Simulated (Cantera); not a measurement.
Predominance diagram of Ca at 1027 °C against the partial pressures of O2 and F2 (log10, bar). Cantera with NASA thermochemical tables; ideal gases at 1 bar, condensed phases pure. Candidates: Ca(l), CaF2(s), CaO(s). Only these pure phases compete in this equilibrium. Not in the tables: oxide halides.

```
log p(F2) \ log p(O2)
        columns: -12, -11, -10, -9, -8, -7, -6, -5, -4, -3, -2, -1, 0, 1
      0  A A A A A A A A A A A A A A
   -3.1  A A A A A A A A A A A A A A
   -6.2  A A A A A A A A A A A A A A
   -9.3  A A A A A A A A A A A A A A
  -12.4  A A A A A A A A A A A A A A
  -15.6  A A A A A A A A A A A A A A
  -18.7  A A A A A A A A A A A A A A
  -21.8  A A A A A A A A A A B B B B
  -24.9  A A A A B B B B B B B B B B
    -28  B B B B B B B B B B B B B B
```

A: CaF2(s); B: CaO(s).
